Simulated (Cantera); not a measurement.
Source: NASA polynomial tables (part measured, part estimated), evaluated in Cantera. Values are per mole of reaction as written; species without (g) are pure solids or liquids, kept so even where they would boil at 1 bar.

2 NH₄Cl + Ti → 2 NH₃(g) + 2 H(g) + TiCl₂, with ΔH° = 457.7 kJ and ΔS° = 481.5 J/K at 300 K.

**Question.** How far is the shortcut ΔG° ≈ ΔH°(300 K) − T·ΔS°(300 K) from the full temperature-dependent value at 423, 498, 573, 648, 723 K?

**Answer.** 
| T (K) | shortcut (kJ) | full (kJ) | difference (kJ) | difference in log10 K |
|---|---|---|---|---|
| 423 | 254.0 | 254.6 | -0.6 | 0.07 |
| 498 | 217.9 | 220.2 | -2.3 | 0.24 |
| 573 | 181.8 | 186.5 | -4.7 | 0.43 |
| 648 | 145.7 | 153.0 | -7.3 | 0.59 |
| 723 | 109.6 | 119.8 | -10.2 | 0.74 |
The shortcut ignores the heat-capacity change of the reaction.
